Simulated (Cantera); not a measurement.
An adiabatic, constant-pressure homogeneous reactor starts with C₂H₄ : O₂ : N₂ = 1 : 4.35 : 16.3 (molar parts), equivalence ratio 0.69, at 1775 K and 4.40 bar. Integrator tolerance rtol = 1e-08.

Computed with Cantera and GRI-Mech 3.0 (53 species, 325 reactions). GRI-Mech 3.0 was tuned for natural gas; its chemistry of ethylene as a main component is partial and can be far from experiment.

What does this change do: initial temperature 1775 to 1325 K?


| quantity | before | after |
|---|---|---|
| time of steepest temperature rise | 3.77 µs | 47.6 µs |
| temperature at 0.400 s | 2878 K | 2658 K |
| equilibrium temperature | 2878 K | 2658 K |
| x(C₂H₄) at 0.400 s | <1e-12 (gas-phase equilibrium <1e-12) | <1e-12 (gas-phase equilibrium <1e-12) |
| x(O₂) at 0.400 s | 0.0580 (gas-phase equilibrium 0.0580) | 0.0573 (gas-phase equilibrium 0.0573) |
| x(CH₂O) at 0.400 s | 2.05e-10 (gas-phase equilibrium 2.05e-10) | 4.58e-11 (gas-phase equilibrium 4.58e-11) |
| x(CH₄) at 0.400 s | <1e-12 (gas-phase equilibrium <1e-12) | <1e-12 (gas-phase equilibrium <1e-12) |
| x(NO) at 0.400 s | 0.0207 (gas-phase equilibrium 0.0207) | 0.0151 (gas-phase equilibrium 0.0151) |
| x(HCN) at 0.400 s | 7.83e-10 (gas-phase equilibrium 7.83e-10) | 1.10e-10 (gas-phase equilibrium 1.10e-10) |
| x(H₂O₂) at 0.400 s | 5.43e-7 (gas-phase equilibrium 5.43e-7) | 4.06e-7 (gas-phase equilibrium 4.06e-7) |
